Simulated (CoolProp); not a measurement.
A single-stage vapour-compression cycle with the fluid: evaporating at 197.15 K (dew point), condensing at 219.15 K (bubble point), superheat 2 K, subcooling 5 K, compressor efficiency 0.85, no pressure losses. The same conditions are run with several fluids, on thermodynamics alone (safety and materials aside).

Computed with CoolProp (reference Helmholtz-energy equation of state of each fluid (R115: Lemmon 2016; CHF3 (R23): Penoncello 2003; R125: Lemmon 2005; nitrous oxide: Lemmon 2006; R143a: Lemmon and Jacobsen 2000; ethylene: Smukala 2000)).

```tsv
fluid	cooling COP	pressure ratio	discharge temperature (K)	refrigerating effect (kJ/kg)	volumetric capacity (kJ/m³)
R115	7.25	3.66	228.9	124	159
CHF3 (R23)	7.00	2.86	250.3	214	1350
R125	7.22	3.69	234.9	161	241
nitrous oxide	6.90	2.73	261.7	332	1860
R143a	7.20	3.54	241.6	225	239
ethylene	6.85	2.30	248.6	397	2970
```
